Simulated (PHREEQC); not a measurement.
Part of a PHREEQC output (ion-association model, phreeqc.dat) (species under 1e-09 mol/kgw left out):

```
Initial solution 1.

-----------------------------Solution composition------------------------------

	Elements           Molality       Moles

	Cl                1.300e-02   1.300e-02
	K                 1.300e-02   1.300e-02
	Mn(2)             4.800e-04   4.800e-04
	S(6)              1.548e-02   1.548e-02
	Zn                1.500e-02   1.500e-02

----------------------------Description of solution----------------------------

                                       pH  =   5.673      Charge balance
                                       pe  =   4.000
    Specific Conductance (µS/cm,  25°C)  = 3658
                        Density (g/cm³)  =   1.00014
                               Volume (L)  =   1.00332
                        Activity of water  =   0.999
                 Ionic strength (mol/kgw)  =   5.358e-02
                       Mass of water (kg)  =   1.000e+00
                 Total alkalinity (eq/kg)  =  -9.333e-17
                       Temperature (°C)  =  25.00
                  Electrical balance (eq)  =   8.076e-14
 Percent error, 100*(Cat-|An|)/(Cat+|An|)  =   0.00
                               Iterations  =   6
                                  Total H  = 1.110124e+02
                                  Total O  = 5.556814e+01

----------------------------Distribution of species----------------------------

                                               Log       Log       Log    mole V
   Species          Molality    Activity  Molality  Activity     Gamma  cm³/mol

   H+              2.494e-06   2.123e-06    -5.603    -5.673    -0.070      0.00
   OH-             5.905e-09   4.764e-09    -8.229    -8.322    -0.093     -3.86
   H2O             5.551e+01   9.991e-01     1.744    -0.000     0.000     18.07
Cl            1.300e-02
   Cl-             1.283e-02   1.039e-02    -1.892    -1.983    -0.092     18.26
   ZnCl+           1.552e-04   1.260e-04    -3.809    -3.900    -0.091    -13.95
   MnCl+           8.444e-06   6.934e-06    -5.073    -5.159    -0.086     -2.96
   ZnCl2           1.355e-06   1.371e-06    -5.868    -5.863     0.005    102.03
   ZnOHCl          7.208e-07   7.298e-07    -6.142    -6.137     0.005     (0)
   MnCl2           3.107e-08   3.146e-08    -7.508    -7.502     0.005     85.89
   ZnCl3-          1.970e-08   1.599e-08    -7.706    -7.796    -0.091     16.76
K             1.300e-02
   K+              1.262e-02   1.020e-02    -1.899    -1.991    -0.092      9.17
   KSO4-           3.803e-04   3.137e-04    -3.420    -3.504    -0.084     34.29
Mn(2)         4.800e-04
   Mn+2            3.456e-04   1.638e-04    -3.461    -3.786    -0.324    -18.67
   MnSO4           1.259e-04   1.275e-04    -3.900    -3.895     0.005     22.54
   MnCl+           8.444e-06   6.934e-06    -5.073    -5.159    -0.086     -2.96
   MnCl2           3.107e-08   3.146e-08    -7.508    -7.502     0.005     85.89
   MnOH+           2.413e-09   1.982e-09    -8.617    -8.703    -0.086     (0)
S(6)          1.548e-02
   SO4-2           9.670e-03   4.376e-03    -2.015    -2.359    -0.344     15.27
   ZnSO4           4.566e-03   4.622e-03    -2.341    -2.335     0.005     21.71
   KSO4-           3.803e-04   3.137e-04    -3.420    -3.504    -0.084     34.29
   Zn(SO4)2-2      3.687e-04   1.644e-04    -3.433    -3.784    -0.351    -11.99
   MnSO4           1.259e-04   1.275e-04    -3.900    -3.895     0.005     22.54
   HSO4-           1.105e-06   9.031e-07    -5.957    -6.044    -0.088     40.46
Zn            1.500e-02
   Zn+2            9.906e-03   4.505e-03    -2.004    -2.346    -0.342    -24.84
   ZnSO4           4.566e-03   4.622e-03    -2.341    -2.335     0.005     21.71
   Zn(SO4)2-2      3.687e-04   1.644e-04    -3.433    -3.784    -0.351    -11.99
   ZnCl+           1.552e-04   1.260e-04    -3.809    -3.900    -0.091    -13.95
   ZnOH+           2.846e-06   2.325e-06    -5.546    -5.634    -0.088     (0)
   ZnCl2           1.355e-06   1.371e-06    -5.868    -5.863     0.005    102.03
   ZnOHCl          7.208e-07   7.298e-07    -6.142    -6.137     0.005     (0)
   ZnCl3-          1.970e-08   1.599e-08    -7.706    -7.796    -0.091     16.76
   Zn(OH)2         1.241e-08   1.257e-08    -7.906    -7.901     0.005     (0)

------------------------------Saturation indices-------------------------------

  Phase               SI** log IAP   log K(298 K,   1 atm)

  H2(g)           -19.40    -22.50   -3.10  H2
  H2O(g)           -1.50     -0.00    1.50  H2O
  Hausmannite     -19.00     42.03   61.03  Mn3O4
  Manganite        -8.11     17.23   25.34  MnOOH
  O2(g)           -44.50    -47.39   -2.89  O2
  Pyrochroite      -7.64      7.56   15.20  Mn(OH)2
  Pyrolusite      -14.47     26.91   41.38  MnO2:H2O
  Sylvite          -4.87     -3.97    0.90  KCl
  Zn(OH)2(e)       -2.50      9.00   11.50  Zn(OH)2

**For a gas, SI = log10(fugacity). Fugacity = pressure * phi / 1 atm.
  For ideal gases, phi = 1.
```

Problem. What share of the Mn does its main species hold, and what mean charge does dissolved Mn carry?

Solution. Mn+2 holds 72 % of the Mn; over all its species the charge per Mn is 1.46.

Precipitation was switched off in this run. Complexes and solids missing from the database can't appear. Rows of some solids may be left out of the saturation table. The pe isn't typed and stays at its default of 4, so the indices of metals, sulfur and redox gases mean little.
